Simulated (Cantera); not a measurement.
Cantera with NASA thermochemical tables; ideal gases at 1 bar, condensed phases pure. Values are per mole of reaction as written; species without (g) are pure solids or liquids, kept so even where they would boil at 1 bar.

**Question.** Between 550 and 800 K, where is each reaction favourable under standard conditions?
- 2 CsOH → H₂(g) + 2 Cs + 2 O(g)

**Answer.** 
- 2 CsOH → H₂(g) + 2 Cs + 2 O(g): ΔG° is 1097 kJ at 550 K and 1002 kJ at 800 K; it stays positive (K < 1). ΔH° is 1299 kJ and ΔS° 371 J/K at 800 K.
